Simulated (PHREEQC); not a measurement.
Solution (25 °C): 3 mol HCl, 0.024 mol Na2B4O7 and 0.44 mol KBr per kg of water. Closed to the air; pH follows from the charge balance.

All values are PHREEQC results (Pitzer model, pitzer.dat), not measurements.

Question: Give the saturation index SI = log(IAP/K) of Boric_acid,s (B(OH)3), Sylvite (KCl), Halite (NaCl), before anything precipitates. Which could form?

Answer: Boric_acid,s -0.85; Sylvite -0.96; Halite -2.37. All of them are undersaturated. (pH -1.01.)

In brines, pH and single-ion activities rest on the MacInnes convention.
